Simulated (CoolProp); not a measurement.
A simple Rankine cycle with R1234ze(E): condensing at 319.15 K, boiler at 2.19 MPa, turbine inlet 359.3 K, turbine efficiency 0.65, pump efficiency 0.6, no recuperator. Each further row changes one setting.

Computed with CoolProp (reference Helmholtz-energy equation of state, Thol 2016).

| case | thermal efficiency (%) | net work (kJ/kg) | heat in (kJ/kg) | turbine exit temperature (K) | volume ratio over the turbine |
|---|---|---|---|---|---|
| as stated | ___ | 8.49 | 166 | 326.4 | 2.86 |
| turbine inlet 379.3 K | 5.3 | ___ | 194 | 351.1 | 2.67 |
| condensing temperature 311.15 K | ___ | 11.0 | 177 | 320.5 | ___ |
| boiler pressure 1.53 MPa | ___ | 6.23 | 181 | ___ | 1.78 |
| turbine efficiency 0.55 | ___ | 6.88 | 166 | 327.9 | 2.88 |

Q: Some entries are withheld; supply them.

A: 
- as stated, thermal efficiency (%): 5.1
- turbine inlet 379.3 K, net work (kJ/kg): 10.3
- condensing temperature 311.15 K, thermal efficiency (%): 6.2
- condensing temperature 311.15 K, volume ratio over the turbine: 3.60
- boiler pressure 1.53 MPa, thermal efficiency (%): 3.4
- boiler pressure 1.53 MPa, turbine exit temperature (K): 343.3
- turbine efficiency 0.55, thermal efficiency (%): 4.2
